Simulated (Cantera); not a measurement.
Input (Python, Cantera) and output of one run.

```python
import numpy as np
import cantera as ct

gas_names = """
    H CHCL3 CH4 TiCL4 CH2CL2 TiCL3
""".split()
cond_names = """
    TiCL3(s) TiCL2(s) TiC(s) TiC(L)
""".split()


# ... load() reads the species with a 1 bar reference pressure and builds the phases ...
species = {s.name: s for s in load("nasa_gas.yaml", gas_names) + load("nasa_condensed.yaml", cond_names)}
# Each term lists the table entries of one substance; the one whose range holds T is used.
reactions = {
    '3 H(g) + 3 TiCl3 + CHCl3(g) = CH4(g) + 3 TiCl4(g)':
        [(-3, ['H']), (-3, ['TiCL3(s)']), (-1, ['CHCL3']), (1, ['CH4']), (3, ['TiCL4'])],
    '2 CH2Cl2(g) + 7 TiCl2 = 6 TiCl3(g) + CH4(g) + TiC':
        [(-2, ['CH2CL2']), (-7, ['TiCL2(s)']), (6, ['TiCL3']), (1, ['CH4']), (1, ['TiC(s)', 'TiC(L)'])],
}


def pick(names, T):
    return next(species[n] for n in names if species[n].thermo.min_temp <= T <= species[n].thermo.max_temp)


results = []
for label, terms in reactions.items():
    print(label)
    print("     T/K   dH/kJ  dS/(J/K)   dG/kJ   log10 K")
    for T in [300, 873, 898, 923, 948, 973, 998]:
        used = [(nu, pick(names, T)) for nu, names in terms]
        dH = sum(nu * s.thermo.h(T) for nu, s in used) / 1e6
        dS = sum(nu * s.thermo.s(T) for nu, s in used) / 1e3
        dG = dH - T * dS / 1e3
        logK = -dG * 1e6 / (ct.gas_constant * T * np.log(10))
        results.append((label, T, dH, dS, dG, logK, [s.name for _, s in used]))
        print(f"{T:8g} {dH:8.1f} {dS:8.1f} {dG:8.1f} {logK:8.2f}")
```

Result:

```
3 H(g) + 3 TiCl3 + CHCl3(g) = CH4(g) + 3 TiCl4(g)
     T/K   dH/kJ  dS/(J/K)   dG/kJ   log10 K
     300   -750.1    191.4   -807.5   140.60
     873   -800.9     95.8   -884.5    52.92
     898   -803.0     93.4   -886.9    51.59
     923   -805.1     91.1   -889.2    50.32
     948   -807.2     88.9   -891.4    49.12
     973   -809.3     86.7   -893.6    47.97
     998   -811.4     84.5   -895.8    46.88
2 CH2Cl2(g) + 7 TiCl2 = 6 TiCl3(g) + CH4(g) + TiC
     T/K   dH/kJ  dS/(J/K)   dG/kJ   log10 K
     300    304.4    959.1     16.6    -2.89
     873    249.7    861.0   -501.9    30.03
     898    246.6    857.4   -523.4    30.45
     923    243.4    854.0   -544.8    30.83
     948    240.1    850.5   -566.1    31.19
     973    236.8    847.0   -587.3    31.53
     998    233.4    843.5   -608.5    31.85
```

Cantera with NASA thermochemical tables; ideal gases at 1 bar, condensed phases pure. TiC: taken at fixed stoichiometry. Condensed species are held in their standard states even where they would react or evaporate.
